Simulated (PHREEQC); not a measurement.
Solution (25 °C): 0.0095 mol/kgw Pb(NO3)2, 0.01 mol/kgw KNO3 and 5.9e-05 mol/kgw Cu(NO3)2. It is in equilibrium with CO2 at log p = -2 (atm). Otherwise closed; pH follows from the charge balance.

Model: ion-association model, wateq4f.dat, run in PHREEQC.

Q: Give the saturation index SI = log(IAP/K) of Cerrusite (PbCO3), Malachite (Cu2(OH)2CO3), before anything precipitates. Which could form?

A: Cerrusite -0.32; Malachite -5.78. All of them are undersaturated. (pH 4.55.)

A positive SI says that a solid can form, not how fast.
